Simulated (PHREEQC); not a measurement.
Part of a PHREEQC output (ion-association model, wateq4f.dat) (species under 1e-09 mol/kgw left out):

```
Initial solution 1.

-----------------------------Solution composition------------------------------

	Elements           Molality       Moles

	Ca                9.164e-04   9.164e-04
	Cl                1.721e-03   1.721e-03  Charge balance
	Fe(3)             9.587e-06   9.587e-06
	K                 5.093e-04   5.093e-04
	Mg                7.039e-04   7.039e-04
	Na                3.239e-03   3.239e-03
	Ni                1.596e-05   1.596e-05
	S(6)              5.709e-03   5.709e-03
	Zn                1.286e-04   1.286e-04

----------------------------Description of solution----------------------------

                                       pH  =   2.490
                                       pe  =  12.500
                        Activity of water  =   1.000
                 Ionic strength (mol/kgw)  =   1.384e-02
                       Mass of water (kg)  =   1.000e+00
                 Total alkalinity (eq/kg)  =  -5.851e-03
                       Temperature (°C)  =  75.00
                  Electrical balance (eq)  =  -3.337e-17
 Percent error, 100*(Cat-|An|)/(Cat+|An|)  =  -0.00
                               Iterations  =   9
                                  Total H  = 1.110183e+02
                                  Total O  = 5.552906e+01

----------------------------Distribution of species----------------------------

                                               Log       Log       Log    mole V
   Species          Molality    Activity  Molality  Activity     Gamma  cm³/mol

   H+              3.622e-03   3.236e-03    -2.441    -2.490    -0.049      0.00
   H2O             5.551e+01   9.997e-01     1.744    -0.000     0.000     18.48
Ca            9.164e-04
   Ca+2            6.911e-04   4.170e-04    -3.160    -3.380    -0.219     (0)
   CaSO4           2.142e-04   2.149e-04    -3.669    -3.668     0.001     (0)
   CaHSO4+         1.107e-05   9.709e-06    -4.956    -5.013    -0.057     (0)
Cl            1.721e-03
   Cl-             1.719e-03   1.504e-03    -2.765    -2.823    -0.058     (0)
   ZnCl+           1.750e-06   1.534e-06    -5.757    -5.814    -0.057     (0)
   NiCl+           3.149e-08   2.761e-08    -7.502    -7.559    -0.057     (0)
   FeCl+2          2.386e-08   1.432e-08    -7.622    -7.844    -0.222     (0)
   ZnCl2           2.860e-09   2.869e-09    -8.544    -8.542     0.001     (0)
Fe(3)         9.587e-06
   FeSO4+          4.515e-06   3.974e-06    -5.345    -5.401    -0.055     (0)
   FeOH+2          3.355e-06   2.014e-06    -5.474    -5.696    -0.222     (0)
   Fe(OH)2+        1.185e-06   1.045e-06    -5.926    -5.981    -0.055     (0)
   Fe+3            2.238e-07   8.116e-08    -6.650    -7.091    -0.440     (0)
   Fe(SO4)2-       2.029e-07   1.779e-07    -6.693    -6.750    -0.057     (0)
   FeHSO4+2        8.029e-08   4.746e-08    -7.095    -7.324    -0.228     (0)
   FeCl+2          2.386e-08   1.432e-08    -7.622    -7.844    -0.222     (0)
K             5.093e-04
   K+              4.967e-04   4.345e-04    -3.304    -3.362    -0.058     (0)
   KSO4-           1.265e-05   1.116e-05    -4.898    -4.952    -0.055     (0)
Mg            7.039e-04
   Mg+2            4.040e-04   2.461e-04    -3.394    -3.609    -0.215     (0)
   MgSO4           2.999e-04   3.009e-04    -3.523    -3.522     0.001     (0)
Na            3.239e-03
   Na+             3.202e-03   2.813e-03    -2.495    -2.551    -0.056     (0)
   NaSO4-          3.632e-05   3.202e-05    -4.440    -4.495    -0.055     (0)
Ni            1.596e-05
   Ni+2            1.237e-05   7.310e-06    -4.908    -5.136    -0.228     (0)
   NiSO4           3.556e-06   3.567e-06    -5.449    -5.448     0.001     (0)
   NiCl+           3.149e-08   2.761e-08    -7.502    -7.559    -0.057     (0)
S(6)          5.709e-03
   SO4-2           2.888e-03   1.731e-03    -2.539    -2.762    -0.222     (0)
   HSO4-           2.205e-03   1.937e-03    -2.657    -2.713    -0.056     (0)
   MgSO4           2.999e-04   3.009e-04    -3.523    -3.522     0.001     (0)
   CaSO4           2.142e-04   2.149e-04    -3.669    -3.668     0.001     (0)
   NaSO4-          3.632e-05   3.202e-05    -4.440    -4.495    -0.055     (0)
   ZnSO4           3.227e-05   3.237e-05    -4.491    -4.490     0.001     (0)
   KSO4-           1.265e-05   1.116e-05    -4.898    -4.952    -0.055     (0)
   CaHSO4+         1.107e-05   9.709e-06    -4.956    -5.013    -0.057     (0)
   FeSO4+          4.515e-06   3.974e-06    -5.345    -5.401    -0.055     (0)
   NiSO4           3.556e-06   3.567e-06    -5.449    -5.448     0.001     (0)
   Zn(SO4)2-2      5.542e-07   3.276e-07    -6.256    -6.485    -0.228     (0)
   Fe(SO4)2-       2.029e-07   1.779e-07    -6.693    -6.750    -0.057     (0)
   FeHSO4+2        8.029e-08   4.746e-08    -7.095    -7.324    -0.228     (0)
Zn            1.286e-04
   Zn+2            9.402e-05   5.736e-05    -4.027    -4.241    -0.215     (0)
   ZnSO4           3.227e-05   3.237e-05    -4.491    -4.490     0.001     (0)
   ZnCl+           1.750e-06   1.534e-06    -5.757    -5.814    -0.057     (0)
   Zn(SO4)2-2      5.542e-07   3.276e-07    -6.256    -6.485    -0.228     (0)
   ZnCl2           2.860e-09   2.869e-09    -8.544    -8.542     0.001     (0)

------------------------------Saturation indices-------------------------------

  Phase               SI** log IAP   log K(348 K,   1 atm)

  Bianchite        -5.22     -7.00   -1.78  ZnSO4:6H2O
  Brucite         -12.62      1.37   13.99  Mg(OH)2
  Bunsenite       -10.09     -0.16    9.93  NiO
  Epsomite         -4.53     -6.37   -1.84  MgSO4:7H2O
  Fe(OH)2.7Cl.3     1.83     -1.21   -3.04  Fe(OH)2.7Cl0.3
  Fe(OH)3(a)       -4.51      0.38    4.89  Fe(OH)3
  Goethite          2.90      0.38   -2.52  FeOOH
  Goslarite        -5.39     -7.00   -1.61  ZnSO4:7H2O
  Gypsum           -1.43     -6.14   -4.72  CaSO4:2H2O
  H2(g)           -29.98    -33.32   -3.34  H2
  H2O(g)           -0.40     -0.00    0.40  H2O
  Halite           -7.05     -5.37    1.68  NaCl
  Hematite          8.01      0.76   -7.26  Fe2O3
  Jarosite(ss)     -5.19    -15.02   -9.83  (K0.77Na0.03H0.2)Fe3(SO4)2(OH)6
  Jarosite-K       -2.72    -15.22  -12.50  KFe3(SO4)2(OH)6
  Jarosite-Na      -5.32    -14.41   -9.09  NaFe3(SO4)2(OH)6
  JarositeH        -3.15    -14.35  -11.20  (H3O)Fe3(SO4)2(OH)6
  Maghemite        -5.63      0.76    6.39  Fe2O3
  Mirabilite       -8.75     -7.86    0.88  Na2SO4:10H2O
  Morenosite       -5.85     -7.90   -2.05  NiSO4:7H2O
  Ni(OH)2         -14.16     -0.16   14.01  Ni(OH)2
  Ni4(OH)6SO4     -40.37     -8.37   32.00  Ni4(OH)6SO4
  O2(g)            -8.83    -11.93   -3.10  O2
  Portlandite     -17.94      1.60   19.54  Ca(OH)2
  Retgersite       -5.97     -7.90   -1.92  NiSO4:6H2O
  Thenardite       -7.62     -7.86   -0.24  Na2SO4
  Zincite(c)       -8.10      0.74    8.84  ZnO
  Zincosite        -7.99     -7.00    0.99  ZnSO4
  Zn(OH)2-a       -11.71      0.74   12.45  Zn(OH)2
  Zn(OH)2-b       -11.01      0.74   11.75  Zn(OH)2
  Zn(OH)2-c       -11.46      0.74   12.20  Zn(OH)2
  Zn(OH)2-e       -10.76      0.74   11.50  Zn(OH)2
  Zn(OH)2-g       -10.97      0.74   11.71  Zn(OH)2
  Zn2(OH)2SO4     -13.76     -6.26    7.50  Zn2(OH)2SO4
  Zn2(OH)3Cl      -19.04     -3.84   15.20  Zn2(OH)3Cl
  Zn3O(SO4)2      -25.76    -13.27   12.49  ZnO:2ZnSO4
  Zn4(OH)6SO4     -33.19     -4.79   28.40  Zn4(OH)6SO4
  Zn5(OH)8Cl2     -45.43     -6.93   38.50  Zn5(OH)8Cl2
  ZnCl2           -15.08     -9.89    5.19  ZnCl2
  ZnMetal         -51.13    -29.24   21.89  Zn
  ZnO(a)          -10.57      0.74   11.31  ZnO
  ZnSO4:H2O        -5.31     -7.00   -1.69  ZnSO4:H2O

**For a gas, SI = log10(fugacity). Fugacity = pressure * phi / 1 atm.
  For ideal gases, phi = 1.
```

Q: What share of the S does its main species hold, and what mean charge does dissolved S carry?

A: SO4-2 holds 51 % of the S; over all its species the charge per S is -1.40.

This is a speciation only: nothing precipitates in the calculation. The solution is supersaturated, for example in Hematite (slow to form), Goethite (slow to form), so a real one may precipitate; this is no full list. At this temperature some constants are extrapolated from 25 °C, and those without enthalpy data are left unchanged. Rows of some solids may be left out of the saturation table. Solids whose constants lack an enthalpy keep their 25 °C log K in the table.
